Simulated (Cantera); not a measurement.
Cantera run, input and output.

```python
import numpy as np
import cantera as ct

gas = ct.Solution("gri30.yaml")
gas.TPX = 1500, 1000000, {'C2H4': 0.0023, 'O2': 0.0075, 'N2': 1}
reactor = ct.IdealGasConstPressureReactor(gas, energy="off", clone=False)
net = ct.ReactorNet([reactor])
net.rtol, net.atol = 1e-08, 1e-18
show = ['C2H4', 'O2', 'HCN', 'CH4', 'HO2']
times = np.geomspace(1e-05, 200, 10)

steps = ct.SolutionArray(gas, extra=["t"])
rows = []
print(f"{'t/s':>10s}{'T/K':>9s}{'P/Pa':>11s}" + "".join(f"{s:>11s}" for s in show))
for t in times:
    while net.time < t:
        t_next = net.step()
        steps.append(gas.state, t=t_next)
    rows.append([np.interp(t, steps.t, y) for y in (steps.T, steps.P, *steps(*show).X.T)])
    print(f"{t:10.3e}{rows[-1][0]:9.1f}{rows[-1][1]:11.4g}" + "".join(f"{x:11.3e}" for x in rows[-1][2:]))
rate = np.gradient(steps.T, steps.t)
print("integrator steps:", len(steps.t))
if steps.T.max() > steps.T[0] + 200:
    print(f"time of steepest temperature rise: {steps.t[rate.argmax()]:.4e} s")
gas.TPX = 1500, 1000000, {'C2H4': 0.0023, 'O2': 0.0075, 'N2': 1}
gas.equilibrate("TP")
print(f"equilibrium (TP): T = {gas.T:.1f} K  " + "  ".join(f"{s} {gas[s].X[0]:.3e}" for s in show))
```

It prints:

```
       t/s      T/K       P/Pa       C2H4         O2        HCN        CH4        HO2
 1.000e-05   1500.0      1e+06  2.277e-03  7.427e-03  1.389e-16  1.366e-10  9.138e-09
 6.475e-05   1500.0      1e+06  3.486e-04  4.875e-03  7.471e-07  1.737e-04  1.142e-05
 4.192e-04   1500.0      1e+06  1.250e-20  1.460e-03  9.010e-08  1.874e-12  2.194e-06
 2.714e-03   1500.0      1e+06  1.765e-27  6.937e-04  1.382e-09  6.127e-19  4.787e-07
 1.758e-02   1500.0      1e+06 -4.090e-29  5.942e-04  5.769e-11  1.368e-19  2.519e-08
 1.138e-01   1500.0      1e+06  1.534e-30  5.913e-04  2.144e-12  1.365e-19  1.376e-09
 7.368e-01   1500.0      1e+06 -3.615e-37  5.913e-04  2.311e-14  2.009e-24  9.001e-10
 4.771e+00   1500.0      1e+06  8.556e-41  5.913e-04  2.544e-19  4.305e-26  9.001e-10
 3.089e+01   1500.0      1e+06 -2.826e-43  5.912e-04  2.423e-19 -1.067e-28  9.000e-10
 2.000e+02   1500.0      1e+06  4.852e-45  5.907e-04  2.309e-19  3.547e-29  8.994e-10
integrator steps: 2046
equilibrium (TP): T = 1500.0 K  C2H4 5.773e-45  O2 5.582e-04  HCN 6.537e-20  CH4 4.448e-29  HO2 8.621e-10
```

Model: GRI-Mech 3.0 (53 species, 325 reactions), integrated in Cantera. GRI-Mech 3.0 was tuned for natural gas; its chemistry of ethylene as a main component is partial and can be far from experiment.
